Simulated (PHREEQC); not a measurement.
**Metal-bearing waste water: speciation**

A solution holds 0.096 mol/kgw CuSO4, 3.6e-05 mol/kgw NiCl2, 5.3e-05 mol/kgw NaH2PO4 and 0.038 mol/kgw Na2SO4, at 75 °C. Closed to the air; pH follows from the charge balance.

Computed with PHREEQC (ion-association model, wateq4f.dat).

Q: Give the saturation index SI = log(IAP/K) of Cu(OH)2 (Cu(OH)2), Morenosite (NiSO4:7H2O), Atacamite (Cu2(OH)3Cl), before anything precipitates. Which could form?

A: Cu(OH)2 -0.65; Morenosite -5.10; Atacamite -1.18. All of them are undersaturated. (pH 4.16.)

H3PO4, which wateq4f.dat lacks, is added to it with the constant of phreeqc.dat. Away from 25 °C the constants follow the database's enthalpies or fits; those with neither stay at their 25 °C values. The database has no phosphate complexes of Cu, Ni.

A positive SI says that a solid can form, not how fast.
